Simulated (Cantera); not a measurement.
A closed system holds: 1 mol Ti(NMe2)4, 0.21 mol CH4, 2.9 mol N2, at 1948 K and 10.0 mbar.

These are equilibrium values from Cantera (NASA tables, ideal gas, pure condensed phases), not measurements of a reactor. Candidate condensed phases: C, C6H6, C7H8, C8H18, Ti, TiC, TiN; 93 gas species. The feed counts by its element totals alone. TiC: taken at fixed stoichiometry. The numbers say what is thermodynamically allowed, not how fast it happens.

Base state: H2 0.706, N2 0.279, H 0.00949, HCN 0.00530, C2H2 (acetylene) 0.000380, HNC 0.000273 (mole fractions); condensed: C(graphite) + TiC(s).

**Question.** What changes in the equilibrium state with this change: temperature from 1948 K to 1898 K?

**Answer.** 
| species | before | after |
|---|---|---|
| H2 | 0.706 | 0.709 |
| N2 | 0.279 | 0.280 |
| H | 0.00949 | 0.00658 |
| HCN | 0.00530 | 0.00430 |
| C2H2 (acetylene) | 0.000380 | 0.000267 |
| HNC | 0.000273 | 0.000201 |
| C(graphite), mol | 7.10 | 7.12 |
| TiC(s), mol | 1.00 | 1.00 |
